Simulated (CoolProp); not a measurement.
The fluid at 298.15 K and 0.014 MPa is throttled through a valve to 0.00863 MPa with no heat exchange. The same conditions are run with several fluids, on thermodynamics alone (safety and materials aside).

The numbers come from the reference Helmholtz-energy equation of state of each fluid (methanol: de Reuck 1993; cyclopentane: Gedanitz 2015; R236EA: Rui 2013; CF3OCH3 (HFE-143m): Akasaka 2012; ammonia: Gao 2020) in CoolProp.

| fluid | temperature change (K) | final density (kg/m³) |
|---|---|---|
| methanol | (withheld) | 0.114 |
| cyclopentane | -0.2 | 0.245 |
| R236EA | -0.1 | (withheld) |
| CF3OCH3 (HFE-143m) | -0.1 | (withheld) |
| ammonia | -0.2 | (withheld) |

**Question.** Complete the blanks.

**Answer.** 
- methanol, temperature change (K): -4.3
- R236EA, final density (kg/m³): 0.531
- CF3OCH3 (HFE-143m), final density (kg/m³): 0.349
- ammonia, final density (kg/m³): 0.0594
